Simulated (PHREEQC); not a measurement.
Part of a PHREEQC output (ion-association model, wateq4f.dat) (species under 1e-09 mol/kgw left out):

```
Initial solution 1.

-----------------------------Solution composition------------------------------

	Elements           Molality       Moles

	Cl                2.280e-04   2.280e-04
	Na                7.000e-05   7.000e-05
	Pb                7.900e-05   7.900e-05

----------------------------Description of solution----------------------------

                                       pH  =   5.927      Charge balance
                                       pe  =   4.000
                        Activity of water  =   1.000
                 Ionic strength (mol/kgw)  =   3.045e-04
                       Mass of water (kg)  =   1.000e+00
                 Total alkalinity (eq/kg)  =   6.177e-14
                       Temperature (°C)  =  25.00
                  Electrical balance (eq)  =   7.821e-13
 Percent error, 100*(Cat-|An|)/(Cat+|An|)  =   0.00
                               Iterations  =   5
                                  Total H  = 1.110124e+02
                                  Total O  = 5.550622e+01

----------------------------Distribution of species----------------------------

                                               Log       Log       Log    mole V
   Species          Molality    Activity  Molality  Activity     Gamma  cm³/mol

   H+              1.208e-06   1.184e-06    -5.918    -5.927    -0.008      0.00
   OH-             8.624e-09   8.452e-09    -8.064    -8.073    -0.009     (0)
   H2O             5.551e+01   1.000e+00     1.744    -0.000     0.000     18.07
Cl            2.280e-04
   Cl-             2.274e-04   2.228e-04    -3.643    -3.652    -0.009     (0)
   PbCl+           6.445e-07   6.317e-07    -6.191    -6.199    -0.009     (0)
Na            7.000e-05
   Na+             7.000e-05   6.862e-05    -4.155    -4.164    -0.009     (0)
Pb            7.900e-05
   Pb+2            7.715e-05   7.121e-05    -4.113    -4.147    -0.035     (0)
   PbOH+           1.196e-06   1.172e-06    -5.922    -5.931    -0.009     (0)
   PbCl+           6.445e-07   6.317e-07    -6.191    -6.199    -0.009     (0)
   Pb2OH+3         2.238e-09   1.869e-09    -8.650    -8.728    -0.078     (0)

------------------------------Saturation indices-------------------------------

  Phase               SI** log IAP   log K(298 K,   1 atm)

  Cotunnite        -6.68    -11.45   -4.77  PbCl2
  H2(g)           -19.85    -23.00   -3.15  H2
  H2O(g)           -1.51     -0.00    1.51  H2O
  Halite           -9.40     -7.82    1.58  NaCl
  Litharge         -5.01      7.71   12.72  PbO
  Massicot         -5.20      7.71   12.91  PbO
  Minium          -30.72     42.97   73.69  Pb3O4
  O2(g)           -43.48    -46.37   -2.89  O2
  Pb(OH)2          -0.44      7.71    8.15  Pb(OH)2
  Pb2O(OH)2       -10.79     15.41   26.20  PbO:Pb(OH)2
  Pb2O3           -25.78     35.26   61.04  Pb2O3
  PbMetal         -16.42    -12.15    4.27  Pb
  PbO:0.3H2O       -5.27      7.71   12.98  PbO:0.33H2O
  Plattnerite     -21.74     27.56   49.30  PbO2

**For a gas, SI = log10(fugacity). Fugacity = pressure * phi / 1 atm.
  For ideal gases, phi = 1.
```

**Question.** What share of the Pb does its main species hold, and what mean charge does dissolved Pb carry?

**Answer.** Pb+2 holds 98 % of the Pb; over all its species the charge per Pb is 1.98.

This is a speciation only: nothing precipitates in the calculation. Species that the database lacks are ignored. Rows of some solids may be left out of the saturation table. The pe isn't typed and stays at its default of 4, so the indices of metals, sulfur and redox gases mean little.
